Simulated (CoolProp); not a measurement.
A single-stage vapour-compression cycle with the fluid: evaporating at 279.15 K (dew point), condensing at 341.15 K (bubble point), superheat 5 K, subcooling 5 K, compressor efficiency 0.7, no pressure losses. The same conditions are run with several fluids, on thermodynamics alone (safety and materials aside).

Computed with CoolProp (reference Helmholtz-energy equation of state of each fluid (CH2F2 (R32): Tillner-Roth 1997; propane: Lemmon 2009; R11: Jacobsen 1992; diethyl ether: Thol 2014; cis-2-butene: Lemmon 2005; isobutene: Lemmon 2005)).

**Question.** Rank CH2F2 (R32), propane, R11, diethyl ether, cis-2-butene, isobutene by cooling COP, highest first.

**Answer.** R11 (2.64), cis-2-butene (2.53), diethyl ether (2.48), isobutene (2.41), propane (2.11), CH2F2 (R32) (2.03)

| fluid | pressure ratio | discharge temperature (K) | refrigerating effect (kJ/kg) | volumetric capacity (kJ/m³) |
|---|---|---|---|---|
| CH2F2 (R32) | 4.76 | 411.5 | 195 | 5030 |
| propane | 4.38 | 363.0 | 213 | 2550 |
| R11 | 7.50 | 378.1 | 140 | 429 |
| diethyl ether | 8.95 | 350.6 | 255 | 266 |
| cis-2-butene | 6.38 | 367.2 | 288 | 787 |
| isobutene | 5.73 | 357.3 | 248 | 1020 |
